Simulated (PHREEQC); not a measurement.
PHREEQC input (ion-association model, phreeqc.dat):

```
SOLUTION 1
  temp 5.6
  units mmol/kgw
  pH 7 charge
  Si 0.73
  K 1.46
END
```

Output:

```
Initial solution 1.

-----------------------------Solution composition------------------------------

	Elements           Molality       Moles

	K                 1.460e-03   1.460e-03
	Si                7.300e-04   7.300e-04

----------------------------Description of solution----------------------------

                                       pH  =  11.563      Charge balance
                                       pe  =   4.000
    Specific Conductance (µS/cm,   6°C)  = 148
                        Density (g/cm³)  =   1.00006
                               Volume (L)  =   1.00008
                        Activity of water  =   1.000
                 Ionic strength (mol/kgw)  =   1.465e-03
                       Mass of water (kg)  =   1.000e+00
                 Total alkalinity (eq/kg)  =   1.460e-03
                       Temperature (°C)  =   5.60
                  Electrical balance (eq)  =  -4.026e-12
 Percent error, 100*(Cat-|An|)/(Cat+|An|)  =  -0.00
                               Iterations  =   9
                                  Total H  = 1.110154e+02
                                  Total O  = 5.550989e+01

----------------------------Distribution of species----------------------------

                                               Log       Log       Log    mole V
   Species          Molality    Activity  Molality  Activity     Gamma  cm³/mol

   OH-             7.520e-04   7.213e-04    -3.124    -3.142    -0.018     -5.44
   H+              2.842e-12   2.733e-12   -11.546   -11.563    -0.017      0.00
   H2O             5.551e+01   9.999e-01     1.744    -0.000     0.000     18.02
H(0)          1.300e-34
   H2              6.499e-35   6.501e-35   -34.187   -34.187     0.000     28.63
K             1.460e-03
   K+              1.460e-03   1.400e-03    -2.836    -2.854    -0.018      8.15
O(0)          3.965e-31
   O2              1.983e-31   1.983e-31   -30.703   -30.703     0.000     28.37
Si            7.300e-04
   H3SiO4-         6.985e-04   6.700e-04    -3.156    -3.174    -0.018     27.10
   H4SiO4          2.679e-05   2.680e-05    -4.572    -4.572     0.000     54.31
   H2SiO4-2        4.750e-06   4.034e-06    -5.323    -5.394    -0.071     (0)

------------------------------Saturation indices-------------------------------

  Phase               SI** log IAP   log K(278 K,   1 atm)

  Chalcedony       -0.78     -4.57   -3.79  SiO2
  H2(g)           -31.15    -34.19   -3.04  H2
  H2O(g)           -2.04     -0.00    2.04  H2O
  O2(g)           -27.98    -30.70   -2.72  O2
  Quartz           -0.29     -4.57   -4.29  SiO2
  SiO2(a)          -1.69     -4.57   -2.88  SiO2

**For a gas, SI = log10(fugacity). Fugacity = pressure * phi / 1 atm.
  For ideal gases, phi = 1.
```

Precipitation was switched off in this run. Complexes and solids missing from the database can't appear. Away from 25 °C the constants follow the database's enthalpies or fits; those with neither stay at their 25 °C values. Rows of some solids may be left out of the saturation table. The pe isn't typed and stays at its default of 4, so the indices of metals, sulfur and redox gases mean little. The printed conductance leaves out ions that have no diffusion coefficient in the database. Solids whose constants lack an enthalpy keep their 25 °C log K in the table.
